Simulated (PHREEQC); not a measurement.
PHREEQC input (ion-association model, wateq4f.dat):

```
PHASES
  Fix_H+
    H+ = H+
    -log_k 0
SOLUTION 1
  temp 20
  units mol/kgw
  pH 7 charge
  Cl 0.001
  Na 0.001
END
SELECTED_OUTPUT 1
  -reset false
  -pH true
  -pe true
  -ionic_strength true
  -water true
  -totals Cl Na Si
  -molalities H+ Cl- Na+ H4SiO4 H3SiO4- H2SiO4-2 O2 OH-
  -equilibrium_phases Chalcedony
  -saturation_indices Halite
PRINT
  -reset false
USE solution 1
EQUILIBRIUM_PHASES 1
  Fix_H+ -3 HCl 10
    -force_equality true
  Chalcedony 0 0.01
  O2(g) -0.68 10
END
# ... the last block is repeated for the other 16 points of pH, with NaOH or the acid as the point needs
```

Selected output (columns that matter, 17 of 17 rows; pH added in front):

```
pH	mu	Cl	Na	Si	m_H+	m_Cl-	m_Na+	m_H4SiO4	m_H3SiO4-	m_OH-	Chalcedony	si_Halite
3	0.0020476	0.0020476	0.001	0.0002451	0.0010476	0.0020476	0.001	0.0002451	3.1751e-11	7.1374e-12	0.0097549	-7.3025
3.5	0.0013286	0.0013286	0.001	0.00024515	0.00032858	0.0013286	0.001	0.00024515	9.9488e-11	2.2361e-11	0.0097548	-7.4823
4	0.0011036	0.0011036	0.001	0.00024517	0.00010359	0.0011036	0.001	0.00024517	3.1353e-10	7.0466e-11	0.0097548	-7.5599
4.5	0.0010327	0.0010327	0.001	0.00024518	3.2722e-05	0.0010327	0.001	0.00024518	9.9033e-10	2.2257e-10	0.0097548	-7.5877
5	0.0010103	0.0010103	0.001	0.00024518	1.0344e-05	0.0010103	0.001	0.00024518	3.1305e-09	7.0357e-10	0.0097548	-7.5969
5.5	0.0010033	0.0010033	0.001	0.00024519	3.2708e-06	0.0010033	0.001	0.00024518	9.8984e-09	2.2246e-09	0.0097548	-7.5999
6	0.001001	0.001001	0.001	0.00024521	1.0343e-06	0.001001	0.001	0.00024518	3.13e-08	7.0346e-09	0.0097548	-7.6008
6.5	0.0010003	0.0010002	0.001	0.00024528	3.2706e-07	0.0010002	0.001	0.00024518	9.898e-08	2.2245e-08	0.0097547	-7.6011
7	0.0010004	0.001	0.0010003	0.00024549	1.0343e-07	0.001	0.0010003	0.00024518	3.13e-07	7.0345e-08	0.0097545	-7.6011
7.5	0.0010012	0.001	0.0010012	0.00024617	3.2707e-08	0.001	0.0010012	0.00024518	9.8981e-07	2.2245e-07	0.0097538	-7.6007
8	0.0010038	0.001	0.0010038	0.00024831	1.0343e-08	0.001	0.0010038	0.00024518	3.1302e-06	7.0349e-07	0.0097517	-7.5996
8.5	0.0010121	0.001	0.0010121	0.00025508	3.2712e-09	0.001	0.0010121	0.00024518	9.8999e-06	2.225e-06	0.0097449	-7.5962
9	0.0010384	0.001	0.0010384	0.0002765	1.0349e-09	0.001	0.0010384	0.00024517	3.132e-05	7.0391e-06	0.0097235	-7.5854
9.5	0.0011215	0.001	0.0011215	0.00034436	3.2765e-10	0.001	0.0011215	0.00024517	9.9176e-05	2.229e-05	0.0096556	-7.5532
10	0.0013862	0.001	0.001386	0.00056019	1.0398e-10	0.001	0.001386	0.00024515	0.00031487	7.077e-05	0.0094398	-7.4646
10.5	0.0022378	0.001	0.002236	0.0012531	3.3189e-11	0.001	0.002236	0.00024509	0.0010062	0.00022619	0.008747	-7.2661
11	0.0050499	0.0010001	0.0050302	0.0035226	1.0708e-11	0.0010001	0.0050302	0.00024488	0.003258	0.00073278	0.0064777	-6.9346
```

Species that the database lacks are ignored.
